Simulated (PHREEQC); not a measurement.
PHREEQC input (ion-association model, phreeqc.dat):

```
SOLUTION 1
  temp 45
  units mol/kgw
  pH 7 charge
  F 0.49
  N(-3) 0.011
  Si 0.078
  P 0.00045
  S(6) 0.00095
END
```

Output:

```
Initial solution 1.

-----------------------------Solution composition------------------------------

	Elements           Molality       Moles

	F                 4.900e-01   4.900e-01
	N(-3)             1.100e-02   1.100e-02
	P                 4.500e-04   4.500e-04
	S(6)              9.500e-04   9.500e-04
	Si                7.800e-02   7.800e-02

----------------------------Description of solution----------------------------

                                       pH  =   0.942      Charge balance
                                       pe  =   4.000
    Specific Conductance (µS/cm,  45°C)  = 59551
                        Density (g/cm³)  =   0.99806
                               Volume (L)  =   1.01400
                        Activity of water  =   0.996
                 Ionic strength (mol/kgw)  =   2.343e-01
                       Mass of water (kg)  =   1.000e+00
                 Total alkalinity (eq/kg)  =  -4.814e-01
                       Temperature (°C)  =  45.00
                  Electrical balance (eq)  =  -1.371e-11
 Percent error, 100*(Cat-|An|)/(Cat+|An|)  =  -0.00
                               Iterations  =  10
                                  Total H  = 1.112297e+02
                                  Total O  = 5.551332e+01

----------------------------Distribution of species----------------------------

                                               Log       Log       Log    mole V
   Species          Molality    Activity  Molality  Activity     Gamma  cm³/mol

   H+              1.455e-01   1.143e-01    -0.837    -0.942    -0.105      0.00
   OH-             5.124e-13   3.513e-13   -12.290   -12.454    -0.164     -3.00
   H2O             5.551e+01   9.956e-01     1.744    -0.002     0.000     18.19
F             4.900e-01
   SiF6-2          7.762e-02   2.097e-02    -1.110    -1.678    -0.568     45.18
   HF              2.408e-02   2.542e-02    -1.618    -1.595     0.023     13.21
   F-              1.488e-04   1.020e-04    -3.828    -3.992    -0.164     -0.90
   HF2-            1.514e-05   1.109e-05    -4.820    -4.955    -0.135     23.10
H(0)          1.455e-13
   H2              7.276e-14   7.679e-14   -13.138   -13.115     0.023     28.59
N(-3)         1.100e-02
   NH4+            1.100e-02   7.219e-03    -1.959    -2.142    -0.183     18.62
   NH4SO4-         4.283e-06   3.136e-06    -5.368    -5.504    -0.135     42.69
   NH3             1.277e-10   1.347e-10    -9.894    -9.871     0.023     24.85
O(0)          0.000e+00
   O2              0.000e+00   0.000e+00   -60.129   -60.106     0.023     31.67
P             4.500e-04
   H3PO4           4.210e-04   4.444e-04    -3.376    -3.352     0.023     48.25
   H2PO4-          2.896e-05   2.111e-05    -4.538    -4.675    -0.137     33.53
   HPO4-2          4.713e-11   1.273e-11   -10.327   -10.895    -0.568      7.82
   PO4-3           1.850e-21   7.302e-23   -20.733   -22.137    -1.404    -21.04
S(6)          9.500e-04
   HSO4-           8.182e-04   5.990e-04    -3.087    -3.223    -0.135     41.64
   SO4-2           1.275e-04   3.372e-05    -3.894    -4.472    -0.578     18.03
   NH4SO4-         4.283e-06   3.136e-06    -5.368    -5.504    -0.135     42.69
Si            7.800e-02
   SiF6-2          7.762e-02   2.097e-02    -1.110    -1.678    -0.568     45.18
   H4SiO4          3.769e-04   3.977e-04    -3.424    -3.400     0.023     50.76
   H3SiO4-         1.357e-12   9.475e-13   -11.867   -12.023    -0.156     28.65
   H2SiO4-2        6.342e-24   1.793e-24   -23.198   -23.747    -0.549     (0)

------------------------------Saturation indices-------------------------------

  Phase               SI** log IAP   log K(318 K,   1 atm)

  Chalcedony       -0.06     -3.40   -3.33  SiO2
  H2(g)            -9.98    -13.11   -3.13  H2
  H2O(g)           -1.03     -0.00    1.03  H2O
  NH3(g)          -11.28     -9.87    1.41  NH3
  O2(g)           -57.10    -60.11   -3.01  O2
  Quartz            0.31     -3.40   -3.70  SiO2
  SiO2(a)          -0.84     -3.40   -2.56  SiO2

**For a gas, SI = log10(fugacity). Fugacity = pressure * phi / 1 atm.
  For ideal gases, phi = 1.
```

No solid was allowed to form. The solution is supersaturated, for example in Quartz (slow to form), so a real one may precipitate; this is no full list. Away from 25 °C the constants follow the database's enthalpies or fits; those with neither stay at their 25 °C values. SiF6-2 is the database's only silicon fluoride. Rows of some solids may be left out of the saturation table. The pe isn't typed and stays at its default of 4, so the indices of metals, sulfur and redox gases mean little. The printed conductance leaves out ions that have no diffusion coefficient in the database. Solids whose constants lack an enthalpy keep their 25 °C log K in the table.
